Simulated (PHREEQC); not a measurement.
Dissolve 0.75 mmol/kgw H2S and 3.3 mmol/kgw NaAsO2 at 25 °C. Closed to the air; pH follows from the charge balance.

Model: ion-association model, wateq4f.dat, run in PHREEQC.

Q: Give the saturation index SI = log(IAP/K) of Orpiment (As2S3), As2S3(am) (As2S3), Arsenolite (As2O3), before anything precipitates. Which could form?

A: Orpiment -3.03; As2S3(am) -4.43; Arsenolite -5.76. All of them are undersaturated. (pH 10.13.)
